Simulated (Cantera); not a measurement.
# Adiabatic ignition

An adiabatic, constant-pressure homogeneous reactor starts with 10.1 % C₂H₄, 18.9 % O₂, 71.0 % N₂, at 1075 K and 540 Torr.

Model: GRI-Mech 3.0 (53 species, 325 reactions), integrated in Cantera. GRI-Mech 3.0 was tuned for natural gas; its chemistry of ethylene as a main component is partial and can be far from experiment.

| t (s) | T (K) | x C₂H₄ | x O₂ | x OH | x HCO | x HO₂ | x CH₄ |
|---|---|---|---|---|---|---|---|
| 2.00e-6 | 1075 | 0.101 | 0.189 | <1e-12 | <1e-12 | <1e-12 | <1e-12 |
| 7.76e-6 | 1075 | 0.101 | 0.189 | <1e-12 | <1e-12 | <1e-12 | <1e-12 |
| 3.01e-5 | 1075 | 0.101 | 0.189 | <1e-12 | <1e-12 | <1e-12 | <1e-12 |
| 0.000117 | 1075 | 0.101 | 0.189 | <1e-12 | <1e-12 | 1.02e-12 | <1e-12 |
| 0.000453 | 1075 | 0.101 | 0.189 | <1e-12 | <1e-12 | 6.17e-12 | <1e-12 |
| 0.00176 | 1075 | 0.101 | 0.189 | <1e-12 | <1e-12 | 6.20e-11 | 1.16e-11 |
| 0.00682 | 1075 | 0.101 | 0.189 | <1e-12 | <1e-12 | 2.76e-9 | 6.25e-10 |
| 0.0265 | 2628 | <1e-12 | 0.000543 | 0.00544 | 1.49e-7 | 2.17e-7 | <1e-12 |
| 0.103 | 2627 | <1e-12 | 0.000536 | 0.00541 | 1.49e-7 | 2.15e-7 | <1e-12 |
| 0.399 | 2627 | <1e-12 | 0.000536 | 0.00541 | 1.49e-7 | 2.15e-7 | <1e-12 |
| 1.55 | 2627 | <1e-12 | 0.000536 | 0.00541 | 1.49e-7 | 2.15e-7 | <1e-12 |
| 6.00 | 2627 | <1e-12 | 0.000536 | 0.00541 | 1.49e-7 | 2.15e-7 | <1e-12 |
x: mole fraction; the columns are a selection and need not sum to one.

```yaml
time_of_steepest_temperature_rise: 19.3 ms
temperature at 6.00 s: 2627 K
equilibrium_temperature: 2627 K
x(C₂H₄) at 6.00 s: <1e-12 (gas-phase equilibrium <1e-12)
x(O₂) at 6.00 s: 0.000536 (gas-phase equilibrium 0.000536)
x(OH) at 6.00 s: 0.00541 (gas-phase equilibrium 0.00541)
```
